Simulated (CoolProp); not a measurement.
The fluid at 329.23 K and 0.359 MPa is throttled through a valve to 0.108 MPa with no heat exchange. The same conditions are run with several fluids, on thermodynamics alone (safety and materials aside).

Model: reference Helmholtz-energy equation of state of each fluid (chlorine: Thol 2021; R227EA: Lemmon 2016; chloromethane (R40): Thol 2014; R1234ze(E): Thol 2016; propyne: Polt 1992), in CoolProp. The equations of Platzer and Polt are older, rougher fits.

```json
[
 {"fluid": "chlorine", "temperature change (K)": "-6.0", "final density (kg/m³)": "?"},
 {"fluid": "R227EA", "temperature change (K)": "?", "final density (kg/m³)": "6.92"},
 {"fluid": "chloromethane (R40)", "temperature change (K)": "?", "final density (kg/m³)": "?"},
 {"fluid": "R1234ze(E)", "temperature change (K)": "-3.9", "final density (kg/m³)": "4.64"},
 {"fluid": "propyne", "temperature change (K)": "-4.4", "final density (kg/m³)": "?"}
]
```

### Question
Complete the blanks.

### Answer

- chlorine, final density (kg/m³): 2.88
- R227EA, temperature change (K): -3.4
- chloromethane (R40), temperature change (K): -6.8
- chloromethane (R40), final density (kg/m³): 2.06
- propyne, final density (kg/m³): 1.62
